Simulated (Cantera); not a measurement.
Cantera run:

```python
import numpy as np
import cantera as ct

gas_names = [...]  # 91 gases of nasa_gas.yaml made of C, Cl, H
cond_names = """
    C(gr) C6H6(L) C7H8(L) C8H18(L),n-octa
""".split()


# ... load() reads the species with a 1 bar reference pressure and builds the phases ...
atoms = {
    'CCl4': {'C': 1, 'CL': 4},
    'H2': {'H': 2},
}
top_T = {'C(gr)': 4500}  # K; cautious upper limits of use, not melting points


# ... equilibrate(T, P, feed) seeds the gas with the atoms and calls Mixture.equilibrate('TP', solver="vcs", rtol=1e-11, max_steps=5000) ...
results = []
T = 2250  # K
P = 5300  # Pa
for m in [0.091, 0.12, 0.16, 0.22, 0.3, 0.4, 0.53, 0.72, 0.96, 1.3, 1.7]:
    feed = {'CCl4': 1, 'H2': m}  # mol
    mix = equilibrate(T, P, feed)
    results.append((T, P, feed, dict(zip(mix.species_names, mix.species_moles))))

top = {s: max(r[3][s] / sum(r[3][g] for g in gas_names) for r in results) for s in gas_names}
cols = sorted((s for s in top if top[s] > 1e-06), key=lambda s: -top[s])[:9]
seen = [c for c in cond_names if any(r[3].get(c, 0) > 1e-12 for r in results)]
print("log10 of partial pressures in bar; condensed amounts in mol")
print(f"{'n(H2)':>10s}" + "".join(f"{s[:9]:>10s}" for s in cols + seen))
for T, P, feed, n in results:
    ng = sum(n[g] for g in gas_names)
    print(f"{feed['H2']:10.4g}" + "".join(f"{np.log10(max(n[s] / ng * P / 1e5, 1e-99)):10.3f}" for s in cols)
          + "".join(f"{n.get(c, 0):10.4g}" for c in seen))
```

It prints:

```
log10 of partial pressures in bar; condensed amounts in mol
     n(H2)        CL       HCL       CL2        H2         H     C2CL2 C2H2,acet     C2HCL      CCL2     C(gr)
     0.091    -1.303    -2.611    -3.082    -7.155    -5.707    -5.652    -9.630    -7.223    -6.607    0.9996
      0.12    -1.310    -2.491    -3.095    -6.902    -5.580    -5.665    -9.377    -7.103    -6.620    0.9996
      0.16    -1.319    -2.367    -3.114    -6.634    -5.446    -5.684    -9.109    -6.979    -6.639    0.9997
      0.22    -1.334    -2.229    -3.143    -6.330    -5.294    -5.713    -8.805    -6.841    -6.668    0.9997
       0.3    -1.354    -2.095    -3.183    -6.022    -5.140    -5.753    -8.497    -6.707    -6.707    0.9997
       0.4    -1.380    -1.971    -3.235    -5.721    -4.990    -5.805    -8.196    -6.582    -6.760    0.9997
      0.53    -1.416    -1.849    -3.308    -5.405    -4.832    -5.878    -7.880    -6.461    -6.833    0.9997
      0.72    -1.476    -1.718    -3.427    -5.023    -4.641    -5.997    -7.498    -6.329    -6.952    0.9998
      0.96    -1.565    -1.594    -3.605    -4.599    -4.429    -6.175    -7.074    -6.206    -7.129    0.9998
       1.3    -1.731    -1.467    -3.938    -4.010    -4.134    -6.508    -6.485    -6.078    -7.462    0.9998
       1.7    -2.035    -1.367    -4.546    -3.203    -3.731    -7.116    -5.678    -5.979    -8.071    0.9995
```

Method: chemical equilibrium by Gibbs-energy minimisation in Cantera with the NASA 1993 tables (ideal gas, pure condensed phases).
